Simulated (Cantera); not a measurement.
Input (Python, Cantera):

```python
import numpy as np
import cantera as ct

gas = ct.Solution("gri30.yaml")
gas.TPX = 1100, 22000, {'C2H4': 0.42, 'O2': 1.76, 'N2': 6.64}
reactor = ct.IdealGasReactor(gas, energy="on", clone=False)
net = ct.ReactorNet([reactor])
net.rtol, net.atol = 1e-08, 1e-16
show = ['C2H4', 'O2', 'C2H2', 'HO2', 'CO2', 'C2H6']
times = np.geomspace(2e-06, 9, 15)

steps = ct.SolutionArray(gas, extra=["t"])
rows = []
print(f"{'t/s':>10s}{'T/K':>9s}{'P/Pa':>11s}" + "".join(f"{s:>11s}" for s in show))
for t in times:
    while net.time < t:
        t_next = net.step()
        steps.append(gas.state, t=t_next)
    rows.append([np.interp(t, steps.t, y) for y in (steps.T, steps.P, *steps(*show).X.T)])
    print(f"{t:10.3e}{rows[-1][0]:9.1f}{rows[-1][1]:11.4g}" + "".join(f"{x:11.3e}" for x in rows[-1][2:]))
rate = np.gradient(steps.T, steps.t)
print("integrator steps:", len(steps.t))
if steps.T.max() > steps.T[0] + 200:
    print(f"time of steepest temperature rise: {steps.t[rate.argmax()]:.4e} s")
gas.TPX = 1100, 22000, {'C2H4': 0.42, 'O2': 1.76, 'N2': 6.64}
gas.equilibrate("UV")
print(f"equilibrium (UV): T = {gas.T:.1f} K  " + "  ".join(f"{s} {gas[s].X[0]:.3e}" for s in show))
```

It prints:

```
       t/s      T/K       P/Pa       C2H4         O2       C2H2        HO2        CO2       C2H6
 2.000e-06   1100.0    2.2e+04  4.762e-02  1.995e-01  3.200e-11  5.808e-16  6.913e-25  1.273e-29
 5.974e-06   1100.0    2.2e+04  4.762e-02  1.995e-01  9.557e-11  3.449e-15  1.274e-23  7.940e-28
 1.784e-05   1100.0    2.2e+04  4.762e-02  1.995e-01  2.855e-10  2.038e-14  2.712e-22  5.026e-26
 5.330e-05   1100.0    2.2e+04  4.762e-02  1.995e-01  8.527e-10  1.587e-13  6.481e-21  2.854e-24
 1.592e-04   1100.0    2.2e+04  4.762e-02  1.995e-01  2.547e-09  1.599e-12  1.804e-19  2.601e-22
 4.755e-04   1100.0    2.2e+04  4.762e-02  1.995e-01  7.608e-09  3.145e-11  8.407e-18  1.329e-19
 1.420e-03   1100.0    2.2e+04  4.762e-02  1.995e-01  2.312e-08  1.715e-08  1.199e-14  4.312e-14
 4.243e-03   2617.5  5.394e+04  2.177e-26  6.242e-02  1.900e-20  5.580e-06  6.438e-02  2.196e-33
 1.267e-02   2628.9  5.404e+04  2.198e-26  5.759e-02  1.991e-20  5.633e-06  6.606e-02  2.340e-33
 3.785e-02   2626.3  5.398e+04  2.177e-26  5.655e-02  1.957e-20  5.528e-06  6.617e-02  2.335e-33
 1.131e-01   2626.3  5.398e+04  2.177e-26  5.654e-02  1.957e-20  5.527e-06  6.617e-02  2.335e-33
 3.377e-01   2626.3  5.398e+04  2.177e-26  5.654e-02  1.957e-20  5.527e-06  6.617e-02  2.335e-33
 1.009e+00   2626.3  5.398e+04  2.177e-26  5.654e-02  1.957e-20  5.527e-06  6.617e-02  2.335e-33
 3.013e+00   2626.3  5.398e+04  2.177e-26  5.654e-02  1.957e-20  5.527e-06  6.617e-02  2.335e-33
 9.000e+00   2626.3  5.398e+04  2.177e-26  5.654e-02  1.957e-20  5.527e-06  6.617e-02  2.335e-33
integrator steps: 1748
time of steepest temperature rise: 2.8470e-03 s
equilibrium (UV): T = 2626.3 K  C2H4 2.580e-26  O2 5.654e-02  C2H2 2.111e-20  HO2 5.527e-06  CO2 6.617e-02  C2H6 4.611e-33
```

Model: GRI-Mech 3.0 (53 species, 325 reactions), integrated in Cantera. GRI-Mech 3.0 was tuned for natural gas; its chemistry of ethylene as a main component is partial and can be far from experiment.
